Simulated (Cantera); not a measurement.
A freely propagating, adiabatic, planar premixed flame of C₂H₆ : O₂ : N₂ = 1 : 3.5 : 12.2 (molar parts), equivalence ratio 1.0, unburnt at 600 K and 2.10 bar; multicomponent+Soret transport, grid criteria slope 0.08 and curve 0.16, no radiation.

Computed with Cantera and GRI-Mech 3.0 (53 species, 325 reactions). Burning velocities carry a grid error of a few per cent, more on coarse grids.

Predict: laminar burning velocity; thermal thickness; peak x(CO); peak x(CH₃); peak x(OH).


| Property | Result |
|---|---|
| laminar burning velocity | 133 cm/s |
| thermal thickness | 0.145 mm |
| peak x(CO) | 0.0675 |
| peak x(CH₃) | 0.00345 |
| peak x(OH) | 0.0115 |
